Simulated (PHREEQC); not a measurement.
Arsenic or selenium liquor: speciation

A solution holds 0.071 mol/kgw H3AsO4, 0.0093 mol/kgw NaOH and 0.017 mol/kgw CuSO4, at 65 °C. Closed to the air; pH follows from the charge balance.

All values are PHREEQC results (ion-association model, wateq4f.dat), not measurements.

Question: Give the saturation index SI = log(IAP/K) of Cu(OH)2 (Cu(OH)2), Chalcanthite (CuSO4:5H2O), Tenorite (CuO), before anything precipitates. Which could form?

Answer: Cu(OH)2 -5.38; Chalcanthite -2.33; Tenorite -4.36. All of them are undersaturated. (pH 2.09.)

Away from 25 °C the constants follow the database's enthalpies or fits; those with neither stay at their 25 °C values. The database has no arsenate complexes of Cu.
